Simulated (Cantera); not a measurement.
A closed system holds: 1 mol acetone, 0.17 mol NH3, 28 mol H2, equilibrated at 2275 °C and 100000 Pa.

Cantera equilibrium calculation (NASA polynomials, part measured and part estimated; ideal gas, pure solids and liquids). Candidate condensed phases: C, C6H6, C7H8, C8H18, H2O; 136 gas species. The feed counts by its element totals alone. Kinetics and transport are ignored.

Base state: H2 0.923, CO 0.0305, H 0.0297, C2H2 (acetylene) 0.0122, HCN 0.00258, N2 0.00114, HNC 0.000319, CH4 0.000119 (mole fractions); condensed: C(graphite).

Question: What changes in the equilibrium state with this change: NH3 from 0.17 to 2.6 mol?

Answer: 
```tsv
species	before	after
H2	0.923	0.891
H	0.0297	0.0292
N2	0.00114	0.0274
HCN	0.00258	0.0125
CO	0.0305	0.0265
C2H2 (acetylene)	0.0122	0.0118
CN	5.14e-6	2.52e-5
HNC	0.000319	0.00154
C(graphite), mol	1.09	0.563
```

Question: What changes in the equilibrium state with this change: temperature from 2275 °C to 1827 °C?

Answer: 
```json
[
 {"species": "H2", "before": "0.923", "after": "0.961"},
 {"species": "CO", "before": "0.0305", "after": "0.0309"},
 {"species": "H", "before": "0.0297", "after": "0.00305"},
 {"species": "C2H2 (acetylene)", "before": "0.0122", "after": "0.00139"},
 {"species": "C2H", "before": "3.11e-5", "after": "1.14e-7"},
 {"species": "C4H2", "before": "6.65e-5", "after": "8.12e-7"},
 {"species": "C(graphite), mol", "before": "1.09", "after": "1.87"}
]
```
